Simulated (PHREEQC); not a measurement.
PHREEQC input (ion-association model, wateq4f.dat):

```
SOLUTION 1
  temp 25
  units mol/kgw
  pH 7 charge
  F 0.0764
  K 0.0042
  Si 0.0012
  Cl 0.00024
END
```

Output (species under 1e-10 mol/kgw left out):

```
Initial solution 1.

-----------------------------Solution composition------------------------------

	Elements           Molality       Moles

	Cl                2.400e-04   2.400e-04
	F                 7.640e-02   7.640e-02
	K                 4.200e-03   4.200e-03
	Si                1.200e-03   1.200e-03

----------------------------Description of solution----------------------------

                                       pH  =   2.255      Charge balance
                                       pe  =   4.000
                        Activity of water  =   0.999
                 Ionic strength (mol/kgw)  =   1.152e-02
                       Mass of water (kg)  =   1.000e+00
                 Total alkalinity (eq/kg)  =  -7.244e-02
                       Temperature (°C)  =  25.00
                  Electrical balance (eq)  =  -1.912e-14
 Percent error, 100*(Cat-|An|)/(Cat+|An|)  =  -0.00
                               Iterations  =  15
                                  Total H  = 1.110801e+02
                                  Total O  = 5.550622e+01

----------------------------Distribution of species----------------------------

                                               Log       Log       Log    mole V
   Species          Molality    Activity  Molality  Activity     Gamma  cm³/mol

   H+              6.121e-03   5.562e-03    -2.213    -2.255    -0.042      0.00
   H2O             5.551e+01   9.987e-01     1.744    -0.001     0.000     18.07
Cl            2.400e-04
   Cl-             2.400e-04   2.146e-04    -3.620    -3.668    -0.049     (0)
F             7.640e-02
   HF              4.818e-02   4.831e-02    -1.317    -1.316     0.001     (0)
   F-              6.479e-03   5.792e-03    -2.188    -2.237    -0.049     (0)
   H2F2            6.067e-03   6.083e-03    -2.217    -2.216     0.001     (0)
   HF2-            1.201e-03   1.074e-03    -2.920    -2.969    -0.049     (0)
   SiF6-2          1.200e-03   7.817e-04    -2.921    -3.107    -0.186     (0)
K             4.200e-03
   K+              4.200e-03   3.756e-03    -2.377    -2.425    -0.049     (0)
Si            1.200e-03
   SiF6-2          1.200e-03   7.817e-04    -2.921    -3.107    -0.186     (0)

------------------------------Saturation indices-------------------------------

  Phase               SI** log IAP   log K(298 K,   1 atm)

  Chalcedony       -7.29    -10.85   -3.55  SiO2
  Cristobalite     -7.26    -10.85   -3.59  SiO2
  H2(g)           -12.51    -15.66   -3.15  H2
  H2O(g)           -1.51     -0.00    1.51  H2O
  O2(g)           -58.17    -61.06   -2.89  O2
  Quartz           -6.87    -10.85   -3.98  SiO2
  Silicagel        -7.83    -10.85   -3.02  SiO2
  SiO2(a)          -8.13    -10.85   -2.71  SiO2

**For a gas, SI = log10(fugacity). Fugacity = pressure * phi / 1 atm.
  For ideal gases, phi = 1.
```

Precipitation was switched off in this run. wateq4f.dat counts part of the HF as a dimer, H2F2, which phreeqc.dat doesn't know; its constant is uncertain. SiF6-2 is the database's only silicon fluoride. Rows of some solids may be left out of the saturation table. The pe isn't typed and stays at its default of 4, so the indices of metals, sulfur and redox gases mean little.
